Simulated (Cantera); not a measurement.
Standard-state values (1 bar) from the NASA 1993 polynomials, evaluated with Cantera. Values are per mole of reaction as written; species without (g) are pure solids or liquids, kept so even where they would boil at 1 bar.

Q: Between 300 and 1450 K, where is each reaction favourable under standard conditions?
- 1.333 Fe + O₂(g) ⇌ 0.6667 Fe₂O₃
- 2 B + O₂(g) ⇌ B₂O₂(g)
- 4 Cu + O₂(g) ⇌ 2 Cu₂O

A: 
- 1.333 Fe + O₂(g) ⇌ 0.6667 Fe₂O₃: ΔG° is -495 kJ at 300 K and -300 kJ at 1450 K; it stays negative (K > 1). ΔH° is -538 kJ and ΔS° -164 J/K at 1450 K.
- 2 B + O₂(g) ⇌ B₂O₂(g): ΔG° is -464 kJ at 300 K and -492 kJ at 1450 K; it stays negative (K > 1). ΔH° is -462 kJ and ΔS° 20 J/K at 1450 K.
- 4 Cu + O₂(g) ⇌ 2 Cu₂O: ΔG° is -296 kJ at 300 K and -124 kJ at 1450 K; it stays negative (K > 1). ΔH° is -381 kJ and ΔS° -178 J/K at 1450 K.
